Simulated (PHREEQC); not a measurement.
Dissolve 0.0043 mol/kgw HF, 0.071 mol/kgw ZnSO4 and 0.22 mol/kgw CuCl2 at 45 °C. Closed to the air; pH follows from the charge balance.

Model: ion-association model, wateq4f.dat, run in PHREEQC.

Question: Give the saturation index SI = log(IAP/K) of Cu(OH)2 (Cu(OH)2), Tenorite (CuO), before anything precipitates. Which could form?

Answer: Cu(OH)2 -3.49; Tenorite -2.47. All of them are undersaturated. (pH 3.00.)

Away from 25 °C the constants follow the database's enthalpies or fits; those with neither stay at their 25 °C values.

A positive SI says that a solid can form, not how fast.
